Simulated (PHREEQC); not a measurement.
Part of a PHREEQC output (ion-association model, phreeqc.dat) (species under 1e-09 mol/kgw left out):

```
Initial solution 1.

-----------------------------Solution composition------------------------------

	Elements           Molality       Moles

	K                 6.700e-03   6.700e-03
	Si                4.000e-05   4.000e-05

----------------------------Description of solution----------------------------

                                       pH  =  11.178      Charge balance
                                       pe  =   4.000
    Specific Conductance (µS/cm,  45°C)  = 2544
                        Density (g/cm³)  =   0.99054
                               Volume (L)  =   1.00993
                        Activity of water  =   1.000
                 Ionic strength (mol/kgw)  =   6.702e-03
                       Mass of water (kg)  =   1.000e+00
                 Total alkalinity (eq/kg)  =   6.700e-03
                       Temperature (°C)  =  45.00
                  Electrical balance (eq)  =  -3.764e-13
 Percent error, 100*(Cat-|An|)/(Cat+|An|)  =  -0.00
                               Iterations  =   9
                                  Total H  = 1.110192e+02
                                  Total O  = 5.551304e+01

----------------------------Distribution of species----------------------------

                                               Log       Log       Log    mole V
   Species          Molality    Activity  Molality  Activity     Gamma  cm³/mol

   OH-             6.659e-03   6.079e-03    -2.177    -2.216    -0.040     -3.71
   H2O             5.551e+01   9.998e-01     1.744    -0.000     0.000     18.19
K             6.700e-03
   K+              6.700e-03   6.118e-03    -2.174    -2.213    -0.039      9.55
Si            4.000e-05
   H3SiO4-         3.758e-05   3.434e-05    -4.425    -4.464    -0.039     28.19
   H2SiO4-2        1.586e-06   1.120e-06    -5.800    -5.951    -0.151     (0)
   H4SiO4          8.353e-07   8.366e-07    -6.078    -6.077     0.001     50.76

------------------------------Saturation indices-------------------------------

  Phase               SI** log IAP   log K(318 K,   1 atm)

  Chalcedony       -2.74     -6.08   -3.33  SiO2
  H2(g)           -30.45    -33.59   -3.13  H2
  H2O(g)           -1.03     -0.00    1.03  H2O
  O2(g)           -16.15    -19.16   -3.01  O2
  Quartz           -2.37     -6.08   -3.70  SiO2
  SiO2(a)          -3.52     -6.08   -2.56  SiO2

**For a gas, SI = log10(fugacity). Fugacity = pressure * phi / 1 atm.
  For ideal gases, phi = 1.
```

Q: What share of the Si does its main species hold, and what mean charge does dissolved Si carry?

A: H3SiO4- holds 94 % of the Si; over all its species the charge per Si is -1.02.

Precipitation was switched off in this run. Away from 25 °C the constants follow the database's enthalpies or fits; those with neither stay at their 25 °C values. Rows of some solids may be left out of the saturation table. The pe isn't typed and stays at its default of 4, so the indices of metals, sulfur and redox gases mean little. Solids whose constants lack an enthalpy keep their 25 °C log K in the table.
